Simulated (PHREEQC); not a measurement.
Dissolve 0.0011 mol NH4HS and 0.00055 mol MnCl2 per kg of water at 25 °C. Closed to the air; pH follows from the charge balance.

Computed with PHREEQC (ion-association model, wateq4f.dat).

Question: Give the saturation index SI = log(IAP/K) of Pyrochroite (Mn(OH)2), MnS(Green) (MnS), before anything precipitates. Which could form?

Answer: Pyrochroite -2.39; MnS(Green) -2.09. All of them are undersaturated. (pH 8.08.)
